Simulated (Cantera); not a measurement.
A Cantera script and what it prints.

```python
import numpy as np
import cantera as ct

gas_names = """
    C CN CO CO2 C2 CCN CNC C2N2 C2O C3 C3O2 C4 C4N2 C5 N NCO NO NO2 NO3 N2 N2O O O2 O3 Si SiC SiC2 SiN
    SiO SiO2 Si2 Si2C Si2N Si3
""".split()
cond_names = """
    C(gr) Si(cr) Si(L) SiC(b) SiO2(Lqz) SiO2(hqz) SiO2(L) Si2N2O(s) Si3N4(a)
""".split()


def load(file, names, dense=False):
    # The tables refer to 1 bar. Condensed volumes are neglected.
    table = {s.name: s for s in ct.Species.list_from_file(file)}
    out = []
    for n in names:
        d = dict(table[n].input_data)
        d["thermo"] = dict(d["thermo"], **{"reference-pressure": 1e5})
        if dense:
            d["equation-of-state"] = {"model": "constant-volume", "density": "1e6 g/cm^3"}
        out.append(ct.Species.from_dict(d))
    return out


gas = ct.Solution(thermo="ideal-gas", species=load("nasa_gas.yaml", gas_names))
cond = {s.name: ct.Solution(thermo="fixed-stoichiometry", species=[s], name=s.name)
        for s in load("nasa_condensed.yaml", cond_names, dense=True)}
atoms = {
    'SiC': {'Si': 1, 'C': 1},
    'O2': {'O': 2},
    'N2': {'N': 2},
}
top_T = {'C(gr)': 4500, 'SiC(b)': 3050, 'Si2N2O(s)': 2100, 'Si3N4(a)': 2400}  # K; cautious upper limits of use, not melting points


def equilibrate(T, P, feed):
    n = {}
    for name, mol in feed.items():
        for a, k in atoms[name].items():
            n[a] = n.get(a, 0.0) + k * mol
    gas.TPX = T, P, n
    mass = sum(n.values()) * gas.mean_molecular_weight
    gas.equilibrate("TP")
    valid = [c for c in cond.values() if c.min_temp <= T <= top_T.get(c.name, c.max_temp)]
    mix = ct.Mixture([(gas, mass / gas.mean_molecular_weight)] + [(c, 0.0) for c in valid])
    mix.T, mix.P = T, P
    mix.equilibrate("TP", solver="vcs", rtol=1e-11, max_steps=5000)
    return mix


results = []
P = 100000  # Pa
for T in [1550, 1600, 1650, 1700, 1750, 1800, 1850, 1900, 1950, 2000, 2050, 2100]:
    for m in [44, 53, 63, 75, 89, 110, 130, 150, 180, 220, 260, 310]:
        feed = {'SiC': 1, 'O2': 0.0012, 'N2': m}  # mol
        mix = equilibrate(T, P, feed)
        results.append((T, P, feed, dict(zip(mix.species_names, mix.species_moles))))

for T, P, feed, n in results:
    print(f"{T:7g} {feed['N2']:10.4g}  " + (" + ".join(c for c in cond_names if n.get(c, 0) > 1e-12) or "gas only"))
```

Output:

```
   1550         44  C(gr) + Si3N4(a)
   1550         53  C(gr) + Si3N4(a)
   1550         63  C(gr) + Si3N4(a)
   1550         75  C(gr) + Si3N4(a)
   1550         89  C(gr) + Si3N4(a)
   1550        110  C(gr) + Si3N4(a)
   1550        130  C(gr) + Si3N4(a)
   1550        150  C(gr) + Si3N4(a)
   1550        180  C(gr) + Si3N4(a)
   1550        220  C(gr) + Si3N4(a)
   1550        260  C(gr) + Si3N4(a)
   1550        310  C(gr) + Si3N4(a)
   1600         44  C(gr) + Si3N4(a)
   1600         53  C(gr) + Si3N4(a)
   1600         63  C(gr) + Si3N4(a)
   1600         75  C(gr) + Si3N4(a)
   1600         89  C(gr) + Si3N4(a)
   1600        110  C(gr) + Si3N4(a)
   1600        130  C(gr) + Si3N4(a)
   1600        150  C(gr) + Si3N4(a)
   1600        180  C(gr) + Si3N4(a)
   1600        220  C(gr) + Si3N4(a)
   1600        260  C(gr) + Si3N4(a)
   1600        310  C(gr) + Si3N4(a)
   1650         44  C(gr) + Si3N4(a)
   1650         53  C(gr) + Si3N4(a)
   1650         63  C(gr) + Si3N4(a)
   1650         75  C(gr) + Si3N4(a)
   1650         89  C(gr) + Si3N4(a)
   1650        110  C(gr) + Si3N4(a)
   1650        130  C(gr) + Si3N4(a)
   1650        150  C(gr) + Si3N4(a)
   1650        180  C(gr) + Si3N4(a)
   1650        220  C(gr) + Si3N4(a)
   1650        260  C(gr) + Si3N4(a)
   1650        310  C(gr) + Si3N4(a)
   1700         44  C(gr) + Si3N4(a)
   1700         53  C(gr) + Si3N4(a)
   1700         63  C(gr) + Si3N4(a)
   1700         75  C(gr) + Si3N4(a)
   1700         89  C(gr) + Si3N4(a)
   1700        110  C(gr) + Si3N4(a)
   1700        130  C(gr) + Si3N4(a)
   1700        150  C(gr) + Si3N4(a)
   1700        180  C(gr) + Si3N4(a)
   1700        220  C(gr) + Si3N4(a)
   1700        260  C(gr) + Si3N4(a)
   1700        310  C(gr) + Si3N4(a)
   1750         44  SiC(b) + Si3N4(a)
   1750         53  SiC(b) + Si3N4(a)
   1750         63  SiC(b) + Si3N4(a)
   1750         75  SiC(b) + Si3N4(a)
   1750         89  SiC(b) + Si3N4(a)
   1750        110  SiC(b) + Si3N4(a)
   1750        130  SiC(b) + Si3N4(a)
   1750        150  SiC(b) + Si3N4(a)
   1750        180  SiC(b) + Si3N4(a)
   1750        220  SiC(b) + Si3N4(a)
   1750        260  SiC(b) + Si3N4(a)
   1750        310  SiC(b) + Si3N4(a)
   1800         44  SiC(b) + Si3N4(a)
   1800         53  SiC(b) + Si3N4(a)
   1800         63  SiC(b) + Si3N4(a)
   1800         75  SiC(b) + Si3N4(a)
   1800         89  SiC(b) + Si3N4(a)
   1800        110  SiC(b) + Si3N4(a)
   1800        130  SiC(b) + Si3N4(a)
   1800        150  SiC(b) + Si3N4(a)
   1800        180  SiC(b) + Si3N4(a)
   1800        220  SiC(b) + Si3N4(a)
   1800        260  SiC(b) + Si3N4(a)
   1800        310  SiC(b) + Si3N4(a)
   1850         44  SiC(b) + Si3N4(a)
   1850         53  SiC(b) + Si3N4(a)
   1850         63  SiC(b) + Si3N4(a)
   1850         75  SiC(b) + Si3N4(a)
   1850         89  SiC(b) + Si3N4(a)
   1850        110  SiC(b) + Si3N4(a)
   1850        130  SiC(b) + Si3N4(a)
   1850        150  SiC(b) + Si3N4(a)
   1850        180  SiC(b) + Si3N4(a)
   1850        220  SiC(b) + Si3N4(a)
   1850        260  SiC(b) + Si3N4(a)
   1850        310  SiC(b) + Si3N4(a)
   1900         44  SiC(b) + Si3N4(a)
   1900         53  SiC(b) + Si3N4(a)
   1900         63  SiC(b) + Si3N4(a)
   1900         75  SiC(b) + Si3N4(a)
   1900         89  SiC(b) + Si3N4(a)
   1900        110  SiC(b) + Si3N4(a)
   1900        130  SiC(b) + Si3N4(a)
   1900        150  SiC(b) + Si3N4(a)
   1900        180  SiC(b) + Si3N4(a)
   1900        220  SiC(b) + Si3N4(a)
   1900        260  SiC(b) + Si3N4(a)
   1900        310  SiC(b) + Si3N4(a)
   1950         44  SiC(b) + Si3N4(a)
   1950         53  SiC(b) + Si3N4(a)
   1950         63  SiC(b) + Si3N4(a)
   1950         75  SiC(b) + Si3N4(a)
   1950         89  SiC(b) + Si3N4(a)
   1950        110  SiC(b) + Si3N4(a)
   1950        130  SiC(b) + Si3N4(a)
   1950        150  SiC(b) + Si3N4(a)
   1950        180  SiC(b) + Si3N4(a)
   1950        220  SiC(b) + Si3N4(a)
   1950        260  SiC(b) + Si3N4(a)
   1950        310  SiC(b)
   2000         44  SiC(b) + Si3N4(a)
   2000         53  SiC(b) + Si3N4(a)
   2000         63  SiC(b) + Si3N4(a)
   2000         75  SiC(b)
   2000         89  SiC(b)
   2000        110  SiC(b)
   2000        130  SiC(b)
   2000        150  SiC(b)
   2000        180  SiC(b)
   2000        220  SiC(b)
   2000        260  SiC(b)
   2000        310  SiC(b)
   2050         44  SiC(b)
   2050         53  SiC(b)
   2050         63  SiC(b)
   2050         75  SiC(b)
   2050         89  SiC(b)
   2050        110  SiC(b)
   2050        130  SiC(b)
   2050        150  SiC(b)
   2050        180  SiC(b)
   2050        220  SiC(b)
   2050        260  SiC(b)
   2050        310  SiC(b)
   2100         44  SiC(b)
   2100         53  SiC(b)
   2100         63  SiC(b)
   2100         75  SiC(b)
   2100         89  SiC(b)
   2100        110  SiC(b)
   2100        130  SiC(b)
   2100        150  SiC(b)
   2100        180  SiC(b)
   2100        220  SiC(b)
   2100        260  SiC(b)
   2100        310  SiC(b)
```

Equilibrium computed with Cantera from the NASA thermochemical tables; the gas is ideal and each condensed phase is pure. Mutual solubility and eutectic melting of coexisting phases are not modelled.
